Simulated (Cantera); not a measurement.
Input: 1 mol Ti(NMe2)4, 11 mol H2O, 220 mol N2, equilibrated at 1552 °C and 40.5 Torr.

These are equilibrium values from Cantera (NASA tables, ideal gas, pure condensed phases), not measurements of a reactor. Candidate condensed phases: C, C6H6, C7H8, C8H18, H2O, Ti, TiC, TiN, TiO, TiO2, Ti2O3, Ti3O5, Ti4O7; 139 gas species. The feed counts by its element totals alone. Condensed phases not in the tables: Magnéli phases beyond Ti4O7. Rates play no part.

Base state: N2 0.877, H2 0.0861, CO 0.0312, H2O 0.00452, H 0.000556, CO2 0.000418 (mole fractions); condensed: Ti4O7(s).

Task: What changes in the equilibrium state with this change: Ti(NMe2)4 replaced by TiCl4?

Result: 
```
species              before     after
-----------------  --------  --------
N2                    0.877     0.943
H2O                 0.00452    0.0380
HCl                       0    0.0164
H2                   0.0861  0.000897
CO                   0.0312         0
Cl                        0  0.000790
CO2                0.000418         0
Ti4O7(s), mol         0.250         0
TiO2(rutile), mol         0     1.000
```
Further candidate phases: NH4Cl, TiCl2, TiCl3, TiCl4.
